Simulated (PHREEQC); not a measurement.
PHREEQC input (ion-association model, phreeqc.dat):

```
SOLUTION 1
  temp 25
  units mol/kgw
  pH 7 charge
  N(5) 0.0258
  Al 0.0086
  S(6) 0.0031
  Cu(2) 0.0031
END
```

Output (species under 1e-08 mol/kgw left out):

```
Initial solution 1.

-----------------------------Solution composition------------------------------

	Elements           Molality       Moles

	Al                8.600e-03   8.600e-03
	Cu(2)             3.100e-03   3.100e-03
	N(5)              2.580e-02   2.580e-02
	S(6)              3.100e-03   3.100e-03

----------------------------Description of solution----------------------------

                                       pH  =   3.781      Charge balance
                                       pe  =   4.000
    Specific Conductance (µS/cm,  25°C)  = 2785
                        Density (g/cm³)  =   0.99893
                               Volume (L)  =   1.00340
                        Activity of water  =   0.999
                 Ionic strength (mol/kgw)  =   5.014e-02
                       Mass of water (kg)  =   1.000e+00
                 Total alkalinity (eq/kg)  =   4.249e-13
                       Temperature (°C)  =  25.00
                  Electrical balance (eq)  =   6.114e-12
 Percent error, 100*(Cat-|An|)/(Cat+|An|)  =   0.00
                               Iterations  =  11
                                  Total H  = 1.110128e+02
                                  Total O  = 5.559622e+01

----------------------------Distribution of species----------------------------

                                               Log       Log       Log    mole V
   Species          Molality    Activity  Molality  Activity     Gamma  cm³/mol

   H+              1.942e-04   1.658e-04    -3.712    -3.781    -0.069      0.00
   H2O             5.551e+01   9.993e-01     1.744    -0.000     0.000     18.07
Al            8.600e-03
   Al+3            6.243e-03   1.503e-03    -2.205    -2.823    -0.618    -41.37
   AlSO4+          2.136e-03   1.753e-03    -2.670    -2.756    -0.086     (0)
   AlOH+2          1.911e-04   9.000e-05    -3.719    -4.046    -0.327    -27.27
   Al(SO4)2-       2.491e-05   2.045e-05    -4.604    -4.689    -0.086     (0)
   Al(OH)2+        5.133e-06   4.253e-06    -5.290    -5.371    -0.082     (0)
   AlHSO4+2        5.670e-08   2.577e-08    -7.246    -7.589    -0.343     (0)
Cu(2)         3.100e-03
   Cu+2            2.992e-03   1.442e-03    -2.524    -2.841    -0.317    -26.12
   CuSO4           1.074e-04   1.086e-04    -3.969    -3.964     0.005     13.09
   CuOH+           1.066e-07   8.696e-08    -6.972    -7.061    -0.088     (0)
N(5)          2.580e-02
   NO3-            2.580e-02   2.080e-02    -1.588    -1.682    -0.094     29.68
S(6)          3.100e-03
   AlSO4+          2.136e-03   1.753e-03    -2.670    -2.756    -0.086     (0)
   SO4-2           7.996e-04   3.688e-04    -3.097    -3.433    -0.336     15.24
   CuSO4           1.074e-04   1.086e-04    -3.969    -3.964     0.005     13.09
   Al(SO4)2-       2.491e-05   2.045e-05    -4.604    -4.689    -0.086     (0)
   HSO4-           7.240e-06   5.944e-06    -5.140    -5.226    -0.086     40.45
   AlHSO4+2        5.670e-08   2.577e-08    -7.246    -7.589    -0.343     (0)

------------------------------Saturation indices-------------------------------

  Phase               SI** log IAP   log K(298 K,   1 atm)

  Al(OH)3(a)       -2.28      8.52   10.80  Al(OH)3
  Gibbsite          0.41      8.52    8.11  Al(OH)3
  H2(g)           -15.61    -18.71   -3.10  H2
  H2O(g)           -1.50     -0.00    1.50  H2O
  O2(g)           -52.07    -54.96   -2.89  O2

**For a gas, SI = log10(fugacity). Fugacity = pressure * phi / 1 atm.
  For ideal gases, phi = 1.
```

Precipitation was switched off in this run. The solution is supersaturated, for example in Gibbsite (slow to form), so a real one may precipitate; this is no full list. Complexes and solids missing from the database can't appear. Rows of some solids may be left out of the saturation table. The pe isn't typed and stays at its default of 4, so the indices of metals, sulfur and redox gases mean little. The printed conductance leaves out ions that have no diffusion coefficient in the database.
